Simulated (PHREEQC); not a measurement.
1.4 g of hydrous ferric oxide (600 m²/g; 0.2 weak and 0.005 strong sites per Fe, Dzombak-Morel constants, diffuse double layer) in 1 kg of water with 0.3 mol/kgw of an inert sodium salt and 0.034 mmol/kgw MgCl2 and 0.015 mmol/kgw CdCl2, at 25 °C; the pH is set by adding NaOH or the inert anion's acid. Oxygen is held at 0.21 atm. CO2 from the air is kept out. Nothing may precipitate in this run.

All values are PHREEQC results (ion-association model, wateq4f.dat), not measurements.

### Question
Predict surface charge σ (C/m²), surface potential ψ (mV) at pH = 3.38, 3.75, 7.12.

### Answer
```json
[
 {"pH": "3.38", "surface charge σ (C/m²)": "0.365", "surface potential ψ (mV)": "125"},
 {"pH": "3.75", "surface charge σ (C/m²)": "0.358", "surface potential ψ (mV)": "124"},
 {"pH": "7.12", "surface charge σ (C/m²)": "0.058", "surface potential ψ (mV)": "42"}
]
```

The oxide is taken as insoluble; below pH 4 it would dissolve.
